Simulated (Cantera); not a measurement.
What does this Cantera script print?

```python
import numpy as np
import cantera as ct

gas = ct.Solution("gri30.yaml")
gas.TPX = 2150, 13332, {'CH4': 1, 'CO2': 0.65, 'H2': 0.098, 'N2': 0.0026}
reactor = ct.IdealGasConstPressureReactor(gas, energy="off", clone=False)
net = ct.ReactorNet([reactor])
net.rtol, net.atol = 1e-08, 1e-18
show = ['CH4', 'CO2', 'H2', 'HO2', 'CH2CO']
times = np.geomspace(7e-05, 2, 11)

steps = ct.SolutionArray(gas, extra=["t"])
rows = []
print(f"{'t/s':>10s}{'T/K':>9s}{'P/Pa':>11s}" + "".join(f"{s:>11s}" for s in show))
for t in times:
    while net.time < t:
        t_next = net.step()
        steps.append(gas.state, t=t_next)
    rows.append([np.interp(t, steps.t, y) for y in (steps.T, steps.P, *steps(*show).X.T)])
    print(f"{t:10.3e}{rows[-1][0]:9.1f}{rows[-1][1]:11.4g}" + "".join(f"{x:11.3e}" for x in rows[-1][2:]))
rate = np.gradient(steps.T, steps.t)
print("integrator steps:", len(steps.t))
if steps.T.max() > steps.T[0] + 200:
    print(f"time of steepest temperature rise: {steps.t[rate.argmax()]:.4e} s")
gas.TPX = 2150, 13332, {'CH4': 1, 'CO2': 0.65, 'H2': 0.098, 'N2': 0.0026}
gas.equilibrate("TP")
print(f"equilibrium (TP): T = {gas.T:.1f} K  " + "  ".join(f"{s} {gas[s].X[0]:.3e}" for s in show))
```

It prints:

```
       t/s      T/K       P/Pa        CH4        CO2         H2        HO2      CH2CO
 7.000e-05   2150.0  1.333e+04  4.479e-01  3.474e-01  1.323e-01  2.919e-11  1.018e-06
 1.953e-04   2150.0  1.333e+04  1.982e-01  2.619e-01  3.495e-01  7.240e-11  3.876e-05
 5.449e-04   2150.0  1.333e+04  6.538e-02  1.616e-01  4.351e-01  1.252e-10  1.211e-04
 1.520e-03   2150.0  1.333e+04  1.599e-02  5.612e-02  4.108e-01  1.448e-10  2.076e-04
 4.241e-03   2150.0  1.333e+04  7.918e-03  1.718e-02  4.313e-01  8.982e-11  1.523e-04
 1.183e-02   2150.0  1.333e+04  5.252e-03  8.814e-03  4.934e-01  2.337e-11  5.449e-05
 3.301e-02   2150.0  1.333e+04  2.381e-03  2.304e-03  5.412e-01  1.734e-12  1.031e-05
 9.210e-02   2150.0  1.333e+04  5.079e-04  9.433e-05  5.576e-01  3.329e-15  5.684e-07
 2.569e-01   2150.0  1.333e+04  8.768e-05  5.457e-08  5.586e-01  1.282e-21  4.238e-08
 7.169e-01   2150.0  1.333e+04  8.345e-05  3.689e-08  5.586e-01  6.123e-22  4.029e-08
 2.000e+00   2150.0  1.333e+04  8.345e-05  3.689e-08  5.586e-01  6.123e-22  4.029e-08
integrator steps: 1703
equilibrium (TP): T = 2150.0 K  CH4 8.307e-05  CO2 3.688e-08  H2 5.586e-01  HO2 6.125e-22  CH2CO 4.011e-08
```

Cantera simulation using GRI-Mech 3.0 (53 species, 325 reactions); the numbers are that mechanism's predictions, not measurements.
